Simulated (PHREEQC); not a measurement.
PHREEQC input (ion-association model, phreeqc.dat):

```
SOLUTION 1
  temp 25
  units mol/kgw
  pH 7 charge
  F 0.6654
  Si 0.11
  N(-3) 0.22
  P 0.0015
  S(6) 5.8e-05
END
```

Output (species under 1e-10 mol/kgw left out):

```
Initial solution 1.

-----------------------------Solution composition------------------------------

	Elements           Molality       Moles

	F                 6.654e-01   6.654e-01
	N(-3)             2.200e-01   2.200e-01
	P                 1.500e-03   1.500e-03
	S(6)              5.800e-05   5.800e-05
	Si                1.100e-01   1.100e-01

----------------------------Description of solution----------------------------

                                       pH  =   2.628      Charge balance
                                       pe  =   4.000
    Specific Conductance (µS/cm,  25°C)  = 13143
                        Density (g/cm³)  =   1.00776
                               Volume (L)  =   1.01201
                        Activity of water  =   0.994
                 Ionic strength (mol/kgw)  =   3.329e-01
                       Mass of water (kg)  =   1.000e+00
                 Total alkalinity (eq/kg)  =  -4.470e-01
                       Temperature (°C)  =  25.00
                  Electrical balance (eq)  =   4.404e-13
 Percent error, 100*(Cat-|An|)/(Cat+|An|)  =   0.00
                               Iterations  =  13
                                  Total H  = 1.119034e+02
                                  Total O  = 5.551294e+01

----------------------------Distribution of species----------------------------

                                               Log       Log       Log    mole V
   Species          Molality    Activity  Molality  Activity     Gamma  cm³/mol

   H+              3.029e-03   2.358e-03    -2.519    -2.628    -0.109      0.00
   H2O             5.551e+01   9.942e-01     1.744    -0.003     0.000     18.07
F             6.654e-01
   SiF6-2          1.099e-01   2.732e-02    -0.959    -1.563    -0.604     44.63
   HF              4.170e-03   4.503e-03    -2.380    -2.347     0.033     12.50
   F-              1.914e-03   1.273e-03    -2.718    -2.895    -0.177     -0.80
   HF2-            3.007e-05   2.200e-05    -4.522    -4.658    -0.136     22.58
N(-3)         2.200e-01
   NH4+            2.200e-01   1.389e-01    -0.658    -0.857    -0.200     18.32
   NH4SO4-         2.054e-05   1.503e-05    -4.687    -4.823    -0.136     38.93
   NH3             3.110e-08   3.357e-08    -7.507    -7.474     0.033     24.42
P             1.500e-03
   H2PO4-          1.219e-03   8.724e-04    -2.914    -3.059    -0.145     34.10
   H3PO4           2.805e-04   3.028e-04    -3.552    -3.519     0.033     47.41
   HPO4-2          9.238e-08   2.297e-08    -7.034    -7.639    -0.604      8.77
S(6)          5.800e-05
   SO4-2           3.483e-05   8.399e-06    -4.458    -5.076    -0.618     16.57
   NH4SO4-         2.054e-05   1.503e-05    -4.687    -4.823    -0.136     38.93
   HSO4-           2.631e-06   1.925e-06    -5.580    -5.715    -0.136     40.76
Si            1.100e-01
   SiF6-2          1.099e-01   2.732e-02    -0.959    -1.563    -0.604     44.63
   H4SiO4          1.240e-04   1.339e-04    -3.907    -3.873     0.033     52.08

------------------------------Saturation indices-------------------------------

  Phase               SI** log IAP   log K(298 K,   1 atm)

  Chalcedony       -0.32     -3.87   -3.55  SiO2
  H2(g)           -13.30    -16.41   -3.10  H2
  H2O(g)           -1.51     -0.00    1.50  H2O
  NH3(g)           -9.27     -7.47    1.80  NH3
  O2(g)           -56.68    -59.58   -2.89  O2
  Quartz            0.11     -3.87   -3.98  SiO2
  SiO2(a)          -1.16     -3.87   -2.71  SiO2

**For a gas, SI = log10(fugacity). Fugacity = pressure * phi / 1 atm.
  For ideal gases, phi = 1.
```

Precipitation was switched off in this run. Examples of supersaturated solids here: Quartz (slow to form). Others may be too. Complexes and solids missing from the database can't appear. SiF6-2 is the database's only silicon fluoride. Rows of some solids may be left out of the saturation table. The pe isn't typed and stays at its default of 4, so the indices of metals, sulfur and redox gases mean little. The printed conductance leaves out ions that have no diffusion coefficient in the database.
